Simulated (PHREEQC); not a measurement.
Solution (25 °C): 1.5 mmol/kgw NaAsO2, 78 mmol/kgw H2SO4 and 0.066 mmol/kgw ZnSO4. Closed to the air; pH follows from the charge balance.

Equilibrium calculation in PHREEQC: ion-association model, wateq4f.dat.

Precipitation was switched off in this run.

Task: Predict the pH.

Result: pH 1.11.

Task: In which forms is Na present?

Result: Na+ 97 %, NaSO4- 3.0 % of the Na.
